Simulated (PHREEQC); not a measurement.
NaOH is added in steps, without added water, to 1 kg of water holding 0.001 mol/kgw HF, 0.00021 mol/kgw NH4F, 0.00016 mol/kgw H4SiO4 and 0.056 mol/kgw H2SO4, at 10 °C. O2 is buffered at 0.21 atm. The system is closed to CO2. The run lets SiO2(a) precipitate or redissolve, and no other solid.

Base run: PHREEQC, ion-association model, phreeqc.dat. Each further column changes one thing. The table gives H4SiO4 (mol/kgw).

| NaOH added (mol) | base | diluted 100-fold with water | NH4F left out | HF left out | no solid may form |
|---|---|---|---|---|---|
| 0 | 0.000159 | 1.60e-6 | 0.000160 | 0.000160 | 0.000159 |
| 0.01125 | 0.000159 | 5.09e-9 | 0.000160 | 0.000160 | 0.000159 |
| 0.0225 | 0.000158 | 2.17e-9 | 0.000159 | 0.000160 | 0.000158 |
| 0.0375 | 0.000157 | 1.12e-9 | 0.000159 | 0.000160 | 0.000157 |
| 0.04875 | 0.000156 | 7.75e-10 | 0.000159 | 0.000160 | 0.000156 |
| 0.06 | 0.000155 | 5.74e-10 | 0.000158 | 0.000160 | 0.000155 |
| 0.07125 | 0.000152 | 4.43e-10 | 0.000157 | 0.000160 | 0.000152 |
| 0.0825 | 0.000148 | 3.52e-10 | 0.000155 | 0.000160 | 0.000148 |
| 0.0975 | 0.000139 | 2.69e-10 | 0.000150 | 0.000160 | 0.000139 |
| 0.1087 | 0.000137 | 2.25e-10 | 0.000149 | 0.000160 | 0.000137 |
| 0.12 | 7.68e-7 | 1.91e-10 | 7.43e-7 | 6.60e-7 | 7.68e-7 |

Away from 25 °C the constants follow the database's enthalpies or fits; those with neither stay at their 25 °C values. SiF6-2 is the database's only silicon fluoride.
